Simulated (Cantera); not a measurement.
A perfectly stirred reactor is fed with 9.51 % C₂H₄, 19.0 % O₂, 71.5 % N₂, at 0.360 bar; it is adiabatic with a 325 K inlet, and is followed from long to short residence time, starting on the burning branch (τ in s: 0.18, 0.078, 0.033, 0.014, 0.006, 0.0025, 0.0011, 0.00046, 0.0002, 8.3e-05, 3.5e-05, 1.5e-05, 6.3e-06).

Detailed kinetics in Cantera: GRI-Mech 3.0 (53 species, 325 reactions). GRI-Mech 3.0 was tuned for natural gas; its chemistry of ethylene as a main component is partial and can be far from experiment.

### Question
Predict: blow-out, bracketed by the residence times tried; x(C₂H₄) at τ = 0.180 s; x(O₂) at τ = 0.180 s; x(HO₂) at τ = 0.180 s; x(OH) at τ = 0.180 s; x(NO₂) at τ = 0.180 s; x(C₂H₄) at τ = 1.10 ms; x(O₂) at τ = 1.10 ms; x(HO₂) at τ = 1.10 ms; x(OH) at τ = 1.10 ms; x(NO₂) at τ = 1.10 ms.

### Answer
| Property | Value |
|---|---|
| blow-out, bracketed by the residence times tried | burning at 0.200 ms, out at 83.0 µs |
| x(C₂H₄) at τ = 0.180 s | 2.04e-6 |
| x(O₂) at τ = 0.180 s | 0.000132 |
| x(HO₂) at τ = 0.180 s | 2.45e-8 |
| x(OH) at τ = 0.180 s | 0.00153 |
| x(NO₂) at τ = 0.180 s | 2.41e-9 |
| x(C₂H₄) at τ = 1.10 ms | 0.000155 |
| x(O₂) at τ = 1.10 ms | 0.00273 |
| x(HO₂) at τ = 1.10 ms | 4.13e-7 |
| x(OH) at τ = 1.10 ms | 0.00344 |
| x(NO₂) at τ = 1.10 ms | 2.22e-9 |
